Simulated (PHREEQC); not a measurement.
Part of a PHREEQC output (ion-association model, phreeqc.dat) (species under 1e-09 mol/kgw left out):

```
Initial solution 1.

-----------------------------Solution composition------------------------------

	Elements           Molality       Moles

	K                 8.700e-02   8.700e-02
	N(-3)             3.300e-02   3.300e-02
	Na                2.800e-02   2.800e-02
	P                 2.900e-02   2.900e-02
	Si                1.400e-02   1.400e-02

----------------------------Description of solution----------------------------

                                       pH  =  12.120      Charge balance
                                       pe  =   4.000
    Specific Conductance (µS/cm,  25°C)  = 11785
                        Density (g/cm³)  =   1.00455
                               Volume (L)  =   1.00445
                        Activity of water  =   0.996
                 Ionic strength (mol/kgw)  =   1.897e-01
                       Mass of water (kg)  =   1.000e+00
                 Total alkalinity (eq/kg)  =   1.190e-01
                       Temperature (°C)  =  25.00
                  Electrical balance (eq)  =  -2.893e-11
 Percent error, 100*(Cat-|An|)/(Cat+|An|)  =  -0.00
                               Iterations  =  12
                                  Total H  = 1.111768e+02
                                  Total O  = 5.569691e+01

----------------------------Distribution of species----------------------------

                                               Log       Log       Log    mole V
   Species          Molality    Activity  Molality  Activity     Gamma  cm³/mol

   OH-             1.870e-02   1.330e-02    -1.728    -1.876    -0.148     -3.52
   H2O             5.551e+01   9.964e-01     1.744    -0.002     0.000     18.07
K             8.700e-02
   K+              8.668e-02   6.205e-02    -1.062    -1.207    -0.145      9.33
   KHPO4-          3.203e-04   2.401e-04    -3.494    -3.620    -0.125     38.71
N(-3)         3.300e-02
   NH3             3.293e-02   3.440e-02    -1.482    -1.463     0.019     24.42
   NH4+            6.674e-05   4.579e-05    -4.176    -4.339    -0.164     18.24
Na            2.800e-02
   Na+             2.789e-02   2.093e-02    -1.555    -1.679    -0.125     -0.95
   NaHPO4-         1.081e-04   8.097e-05    -3.966    -4.092    -0.125     47.10
P             2.900e-02
   PO4-3           2.203e-02   1.179e-03    -1.657    -2.928    -1.271    -20.00
   HPO4-2          6.539e-03   1.984e-03    -2.184    -2.702    -0.518      8.23
   KHPO4-          3.203e-04   2.401e-04    -3.494    -3.620    -0.125     38.71
   NaHPO4-         1.081e-04   8.097e-05    -3.966    -4.092    -0.125     47.10
   H2PO4-          3.235e-08   2.424e-08    -7.490    -7.615    -0.125     33.80
Si            1.400e-02
   H3SiO4-         1.158e-02   8.364e-03    -1.936    -2.078    -0.141     28.35
   H2SiO4-2        2.379e-03   7.501e-04    -2.624    -3.125    -0.501     (0)
   H4SiO4          4.119e-05   4.303e-05    -4.385    -4.366     0.019     52.08

------------------------------Saturation indices-------------------------------

  Phase               SI** log IAP   log K(298 K,   1 atm)

  Chalcedony       -0.81     -4.36   -3.55  SiO2
  H2(g)           -32.29    -35.39   -3.10  H2
  H2O(g)           -1.50     -0.00    1.50  H2O
  NH3(g)           -3.26     -1.46    1.80  NH3
  O2(g)           -18.71    -21.60   -2.89  O2
  Quartz           -0.38     -4.36   -3.98  SiO2
  SiO2(a)          -1.65     -4.36   -2.71  SiO2

**For a gas, SI = log10(fugacity). Fugacity = pressure * phi / 1 atm.
  For ideal gases, phi = 1.
```

What share of the P does its main species hold, and what mean charge does dissolved P carry?

PO4-3 holds 76 % of the P; over all its species the charge per P is -2.74.

No solid was allowed to form. Rows of some solids may be left out of the saturation table. The pe isn't typed and stays at its default of 4, so the indices of metals, sulfur and redox gases mean little. The printed conductance leaves out ions that have no diffusion coefficient in the database.
